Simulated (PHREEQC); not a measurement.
# Brine

Make-up at 25 °C: 0.69 mol KCl, 0.033 mol H3BO3 and 0.00054 mol H4SiO4 per kg of water. Closed to the air; pH follows from the charge balance.

All values are PHREEQC results (Pitzer model, pitzer.dat), not measurements.

Problem. Give the saturation index SI = log(IAP/K) of SiO2(a) (SiO2), Boric_acid,s (B(OH)3), before anything precipitates. Which could form?

Solution. SiO2(a) -0.57; Boric_acid,s -1.48. All of them are undersaturated. (pH 5.29.)

A positive SI says that a solid can form, not how fast.
